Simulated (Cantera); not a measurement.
A Cantera script and what it prints.

```python
import numpy as np
import cantera as ct

gas_names = """
    C CCL CCLF3 CCL2 CCL2F2 CCL3 CCL3F CCL4 CF CF2 CF3 CF4 CH CHCL CHCLF2 CHCL2F CHCL3 CHF3 CH2 CH2CLF
    CH2CL2 CH2F2 CH3 CH3CL CH3F CH4 C2 C2CL2 C2CL4 C2CL6 C2F2 C2F4 C2H C2HCL C2HF C2H2,acetylene
    C2H2,vinylidene C2H3,vinyl C2H4 C2H5 C2H6 C3 C3H3,propargyl C3H4,allene C3H4,propyne C3H4,cyclo-
    C3H5,allyl C3H6,propylene C3H6,cyclo- C3H7,n-propyl C3H7,i-propyl C3H8 C4 C4H2 C4H4,1,3-cyclo-
    C4H6,butadiene C4H6,2-butyne C4H6,cyclo- C4H8,1-butene C4H8,cis2-buten C4H8,tr2-butene
    C4H8,isobutene C4H8,cyclo- C4H9,n-butyl C4H9,i-butyl C4H9,s-butyl C4H9,t-butyl C4H10,isobutane
    C4H10,n-butane C5 C5H6,1,3cyclo- C5H8,cyclo- C5H10,1-pentene C5H10,cyclo- C5H11,pentyl
    C5H11,t-pentyl C5H12,n-pentane C5H12,i-pentane CH3C(CH3)2CH3 C6H2 C6H5,phenyl C6H6 C6H10,cyclo-
    C6H12,1-hexene C6H12,cyclo- C6H13,n-hexyl C7H7,benzyl C7H8 C7H14,1-heptene C7H15,n-heptyl
    C7H16,n-heptane C8H8,styrene C8H10,ethylbenz C8H16,1-octene C8H17,n-octyl C8H18,isooctane
    C8H18,n-octane C9H19,n-nonyl C10H8,naphthale C10H21,n-decyl C12H9,o-bipheny C12H10,bipheny CL CLF
    CLF3 CL2 F F2 H HCL HF H2 H2F2 H3F3 H4F4 H5F5 H6F6 H7F7
""".split()
cond_names = """
    C(gr) C6H6(L) C7H8(L) C8H18(L),n-octa
""".split()


def load(file, names, dense=False):
    # The tables refer to 1 bar. Condensed volumes are neglected.
    table = {s.name: s for s in ct.Species.list_from_file(file)}
    out = []
    for n in names:
        d = dict(table[n].input_data)
        d["thermo"] = dict(d["thermo"], **{"reference-pressure": 1e5})
        if dense:
            d["equation-of-state"] = {"model": "constant-volume", "density": "1e6 g/cm^3"}
        out.append(ct.Species.from_dict(d))
    return out


gas = ct.Solution(thermo="ideal-gas", species=load("nasa_gas.yaml", gas_names))
cond = {s.name: ct.Solution(thermo="fixed-stoichiometry", species=[s], name=s.name)
        for s in load("nasa_condensed.yaml", cond_names, dense=True)}
atoms = {
    'CH3F': {'C': 1, 'H': 3, 'F': 1},
    'HCl': {'H': 1, 'CL': 1},
    'H2': {'H': 2},
}
top_T = {'C(gr)': 4500}  # K; cautious upper limits of use, not melting points


def equilibrate(T, P, feed):
    n = {}
    for name, mol in feed.items():
        for a, k in atoms[name].items():
            n[a] = n.get(a, 0.0) + k * mol
    gas.TPX = T, P, n
    mass = sum(n.values()) * gas.mean_molecular_weight
    gas.equilibrate("TP")
    valid = [c for c in cond.values() if c.min_temp <= T <= top_T.get(c.name, c.max_temp)]
    mix = ct.Mixture([(gas, mass / gas.mean_molecular_weight)] + [(c, 0.0) for c in valid])
    mix.T, mix.P = T, P
    mix.equilibrate("TP", solver="vcs", rtol=1e-11, max_steps=5000)
    return mix


results = []
feed = {'CH3F': 1, 'HCl': 2.2, 'H2': 0.18}  # mol
P = 2100  # Pa
for T in [1075, 1275, 1475, 1675, 1875, 2075, 2275, 2475, 2675, 2875, 3075, 3275, 3475]:
    mix = equilibrate(T, P, feed)
    results.append((T, P, feed, dict(zip(mix.species_names, mix.species_moles))))
    x = sorted(zip(gas.X, gas.species_names), reverse=True)
    print(f"T = {T:g} K  P = {P:g} Pa  gas = {mix.phase_moles(0):.4g} mol")
    print("   x: " + "  ".join(f"{s} {v:.3e}" for v, s in x if v > 0.001))
    print("   condensed (mol): " + ("  ".join(f"{mix.phase(i).name} {mix.phase_moles(i):.4g}"
          for i in range(1, mix.n_phases) if mix.phase_moles(i) > 1e-12) or "none"))
```

Output:

```
T = 1075 K  P = 2100 Pa  gas = 4.38 mol
   x: HCL 5.023e-01  H2 2.693e-01  HF 2.283e-01
   condensed (mol): C(gr) 0.9997
T = 1275 K  P = 2100 Pa  gas = 4.38 mol
   x: HCL 5.023e-01  H2 2.694e-01  HF 2.283e-01
   condensed (mol): C(gr) 0.9999
T = 1475 K  P = 2100 Pa  gas = 4.38 mol
   x: HCL 5.022e-01  H2 2.694e-01  HF 2.283e-01
   condensed (mol): C(gr) 1
T = 1675 K  P = 2100 Pa  gas = 4.382 mol
   x: HCL 5.014e-01  H2 2.693e-01  HF 2.282e-01
   condensed (mol): C(gr) 0.9999
T = 1875 K  P = 2100 Pa  gas = 4.392 mol
   x: HCL 4.976e-01  H2 2.690e-01  HF 2.277e-01  CL 3.286e-03  H 2.346e-03
   condensed (mol): C(gr) 0.9992
T = 2075 K  P = 2100 Pa  gas = 4.429 mol
   x: HCL 4.840e-01  H2 2.677e-01  HF 2.258e-01  CL 1.269e-02  H 9.510e-03
   condensed (mol): C(gr) 0.997
T = 2275 K  P = 2100 Pa  gas = 4.532 mol
   x: HCL 4.484e-01  H2 2.629e-01  HF 2.206e-01  CL 3.699e-02  H 3.004e-02  C2H2,acetylene 1.001e-03
   condensed (mol): C(gr) 0.9907
T = 2475 K  P = 2100 Pa  gas = 4.764 mol
   x: HCL 3.783e-01  H2 2.484e-01  HF 2.098e-01  CL 8.347e-02  H 7.738e-02  C2H2,acetylene 2.416e-03
   condensed (mol): C(gr) 0.9756
T = 2675 K  P = 2100 Pa  gas = 5.197 mol
   x: HCL 2.754e-01  H2 2.140e-01  HF 1.919e-01  H 1.649e-01  CL 1.478e-01  C2H2,acetylene 4.607e-03
   condensed (mol): C(gr) 0.9409
T = 2875 K  P = 2100 Pa  gas = 5.879 mol
   x: H 2.874e-01  CL 2.095e-01  HF 1.684e-01  HCL 1.645e-01  H2 1.550e-01  C2H2,acetylene 6.599e-03  C3 3.690e-03  C2H 1.744e-03  F 1.527e-03
   condensed (mol): C(gr) 0.8212
T = 3075 K  P = 2100 Pa  gas = 6.918 mol
   x: H 3.981e-01  CL 2.416e-01  HF 1.393e-01  H2 8.516e-02  HCL 7.622e-02  C3 3.238e-02  C2H2,acetylene 6.550e-03  C2H 5.843e-03  C 4.841e-03  F 4.603e-03  C2 3.339e-03
   condensed (mol): C(gr) 0.03378
T = 3275 K  P = 2100 Pa  gas = 7.669 mol
   x: H 4.848e-01  CL 2.539e-01  HF 1.160e-01  H2 4.205e-02  HCL 3.285e-02  C3 2.985e-02  C 1.368e-02  F 1.307e-02  C2 6.190e-03  C2H 4.114e-03  C2H2,acetylene 1.451e-03  CF 1.314e-03
   condensed (mol): none
T = 3475 K  P = 2100 Pa  gas = 8.278 mol
   x: H 5.302e-01  CL 2.521e-01  HF 8.691e-02  F 3.164e-02  C 3.135e-02  C3 2.111e-02  H2 1.898e-02  HCL 1.359e-02  C2 8.909e-03  C2H 2.310e-03  CF 2.239e-03
   condensed (mol): none
```

Method: chemical equilibrium by Gibbs-energy minimisation in Cantera with the NASA 1993 tables (ideal gas, pure condensed phases). The tables' values for CCl are old estimates; treat these amounts as uncertain.
